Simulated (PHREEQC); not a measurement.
**Phosphoric acid bath with arsenic or selenium liquor (model solution)**

Solution A (0.13 mol/kgw H3PO4, 0.13 mol/kgw HF and 5.7e-07 mol/kgw H4SiO4) is mixed with solution B (0.00074 mol Na2HAsO4, 0.094 mol HCl and 0.0032 mol CaCl2 per kg of water) at 25 °C; shares are by mass of water, 1 kg in all. Oxygen is held at 0.21 atm. No CO2 enters from the air. Solids allowed: Fluorite, Portlandite, Hydroxyapatite, Fluorapatite, SiO2(a), Ca3(AsO4)2:4w, Halite. Others were left out.

The series has 11 steps of share of solution B, from 0 to 1.

Equilibrium calculation in PHREEQC: ion-association model, wateq4f.dat.

### Question
Which solids form, in which order, and at which step of the series does each first stand?

### Answer
Fluorite from share of solution B = 0.1 (pH 1.50), last present at share of solution B = 0.8.

wateq4f.dat counts part of the HF as a dimer, H2F2, which phreeqc.dat doesn't know; its constant is uncertain. H3PO4, which wateq4f.dat lacks, is added to it with the constant of phreeqc.dat. SiF6-2 is the database's only silicon fluoride. The database has no arsenate complexes of Ca.
